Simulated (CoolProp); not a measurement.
A simple Rankine cycle with R1234yf: condensing at 296.15 K, boiler at 1.93 MPa, turbine inlet 342.4 K, turbine efficiency 0.65, pump efficiency 0.6, no recuperator. Each further row changes one setting.

Model: reference Helmholtz-energy equation of state, Lemmon 2022, in CoolProp.

```
case                             thermal efficiency (%)  net work (kJ/kg)  heat in (kJ/kg)  turbine exit temperature (K)  volume ratio over the turbine
-------------------------------  ----------------------  ----------------  ---------------  ----------------------------  -----------------------------
as stated                                           6.3              10.6              169                         306.8                           3.54
turbine inlet 362.4 K                               6.5              12.7              196                         331.3                           3.29
condensing temperature 288.15 K                     7.4              13.3              179                         301.3                           4.53
boiler pressure 1.35 MPa                            4.7              8.56              183                         322.4                           2.21
turbine efficiency 0.55                             5.2              8.71              169                         308.7                           3.58
```
